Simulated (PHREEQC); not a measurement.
KOH is added in steps, without added water, to 1 kg of water holding 5.4 mmol/kgw CaSO4, 0.21 mmol/kgw Na2SO4 and 0.005 mmol/kgw H4SiO4, at 25 °C. O2 is buffered at 0.21 atm. CO2 from the air is kept out. Only these solids could form: Anhydrite, Chalcedony.

Base run: PHREEQC, ion-association model, phreeqc.dat. Each further column changes one thing. The table gives H3SiO4- (mol/kgw).

```csv
KOH added (mol),base,diluted 10-fold with water,H4SiO4 from 5e-06 to 4.5e-06 mol/kgw,CaSO4 replaced by Li2SO4 at the same molality,no solid may form
0,8.85e-9,7.79e-10,7.99e-9,9.19e-9,8.85e-9
0.0001625,3.45e-6,3.50e-7,3.11e-6,3.49e-6,3.45e-6
0.0002437,3.85e-6,3.89e-7,3.46e-6,3.88e-6,3.85e-6
0.0004062,4.23e-6,4.26e-7,3.81e-6,4.26e-6,4.23e-6
0.0004875,4.34e-6,4.37e-7,3.91e-6,4.36e-6,4.34e-6
0.00065,4.48e-6,4.50e-7,4.03e-6,4.50e-6,4.48e-6
0.0008125,4.57e-6,4.58e-7,4.11e-6,4.58e-6,4.57e-6
0.0008938,4.60e-6,4.61e-7,4.14e-6,4.61e-6,4.60e-6
0.001056,4.64e-6,4.66e-7,4.18e-6,4.66e-6,4.64e-6
0.001138,4.66e-6,4.68e-7,4.20e-6,4.67e-6,4.66e-6
0.0013,4.69e-6,4.70e-7,4.22e-6,4.70e-6,4.69e-6
```

 Solids allowed in the column 'CaSO4 replaced by Li2SO4 at the same molality': Chalcedony.
